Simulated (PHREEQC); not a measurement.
1.8 g of hydrous ferric oxide (600 m²/g; 0.2 weak and 0.005 strong sites per Fe, Dzombak-Morel constants, diffuse double layer) in 1 kg of water with 0.005 mol/kgw of an inert sodium salt and 2 mmol/kgw NaAsO2 and 0.045 mmol/kgw H3BO3, at 25 °C; the pH is set by adding NaOH or the inert anion's acid. The system is closed to oxygen. The system is closed to CO2. Precipitation was switched off in this run.

Computed with PHREEQC (ion-association model, wateq4f.dat).

```tsv
pH	As sorbed (%)	B sorbed (%)	surface charge σ (C/m²)	surface potential ψ (mV)
4	99.3	0.2	0.140	169
4.5	99.6	0.4	0.109	157
5	99.7	0.5	0.080	142
6	99.7	0.6	0.037	104
6.5	99.7	0.6	0.023	82
7	99.7	0.6	0.014	58
7.5	99.7	0.6	0.007	32
8	99.7	0.6	0.001	6
9	99.6	0.4	-0.010	-47
9.5	99.1	0.2	-0.018	-72
10	97.8	0.1	-0.030	-95
```
